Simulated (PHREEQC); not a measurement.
PHREEQC input (ion-association model, phreeqc.dat):

```
SOLUTION 1
  temp 15
  units mol/kgw
  pH 7 charge
  B 0.0014
  P 0.0004
  K 0.0008
  Cl 0.13
  Na 0.13
END
```

Output:

```
Initial solution 1.

-----------------------------Solution composition------------------------------

	Elements           Molality       Moles

	B                 1.400e-03   1.400e-03
	Cl                1.300e-01   1.300e-01
	K                 8.000e-04   8.000e-04
	Na                1.300e-01   1.300e-01
	P                 4.000e-04   4.000e-04

----------------------------Description of solution----------------------------

                                       pH  =   7.729      Charge balance
                                       pe  =   4.000
    Specific Conductance (µS/cm,  15°C)  = 10573
                        Density (g/cm³)  =   1.00465
                               Volume (L)  =   1.00309
                        Activity of water  =   0.996
                 Ionic strength (mol/kgw)  =   1.311e-01
                       Mass of water (kg)  =   1.000e+00
                 Total alkalinity (eq/kg)  =   4.000e-04
                       Temperature (°C)  =  15.00
                  Electrical balance (eq)  =   4.115e-12
 Percent error, 100*(Cat-|An|)/(Cat+|An|)  =   0.00
                               Iterations  =   6
                                  Total H  = 1.110170e+02
                                  Total O  = 5.551202e+01

----------------------------Distribution of species----------------------------

                                               Log       Log       Log    mole V
   Species          Molality    Activity  Molality  Activity     Gamma  cm³/mol

   OH-             3.254e-07   2.421e-07    -6.488    -6.616    -0.128     -4.20
   H+              2.284e-08   1.866e-08    -7.641    -7.729    -0.088      0.00
   H2O             5.551e+01   9.955e-01     1.744    -0.002     0.000     18.03
B             1.400e-03
   H3BO3           1.354e-03   1.395e-03    -2.868    -2.855     0.013     38.36
   H2BO3-          4.629e-05   3.563e-05    -4.335    -4.448    -0.114     (0)
Cl            1.300e-01
   Cl-             1.300e-01   9.752e-02    -0.886    -1.011    -0.125     17.96
H(0)          5.300e-27
   H2              2.650e-27   2.731e-27   -26.577   -26.564     0.013     28.62
K             8.000e-04
   K+              7.998e-04   5.978e-04    -3.097    -3.223    -0.126      8.89
   KHPO4-          1.706e-07   1.322e-07    -6.768    -6.879    -0.111     39.33
Na            1.300e-01
   Na+             1.300e-01   1.005e-01    -0.886    -0.998    -0.112     -1.62
   NaHPO4-         2.869e-05   2.223e-05    -4.542    -4.653    -0.111     41.87
   NaOH            2.360e-18   2.433e-18   -17.627   -17.614     0.013     (0)
O(0)          0.000e+00
   O2              0.000e+00   0.000e+00   -42.609   -42.596     0.013     29.51
P             4.000e-04
   HPO4-2          3.245e-04   1.134e-04    -3.489    -3.945    -0.456      8.09
   H2PO4-          4.662e-05   3.612e-05    -4.331    -4.442    -0.111     33.83
   NaHPO4-         2.869e-05   2.223e-05    -4.542    -4.653    -0.111     41.87
   KHPO4-          1.706e-07   1.322e-07    -6.768    -6.879    -0.111     39.33
   PO4-3           2.869e-08   2.229e-09    -7.542    -8.652    -1.110    -19.97
   H3PO4           8.509e-11   8.769e-11   -10.070   -10.057     0.013     46.78

------------------------------Saturation indices-------------------------------

  Phase               SI** log IAP   log K(288 K,   1 atm)

  H2(g)           -23.49    -26.56   -3.07  H2
  H2O(g)           -1.77     -0.00    1.77  H2O
  Halite           -3.57     -2.01    1.56  NaCl
  O2(g)           -39.78    -42.60   -2.81  O2
  Sylvite          -5.08     -4.23    0.85  KCl

**For a gas, SI = log10(fugacity). Fugacity = pressure * phi / 1 atm.
  For ideal gases, phi = 1.
```

Precipitation was switched off in this run. Rows of some solids may be left out of the saturation table. The pe isn't typed and stays at its default of 4, so the indices of metals, sulfur and redox gases mean little. Solids whose constants lack an enthalpy keep their 25 °C log K in the table.
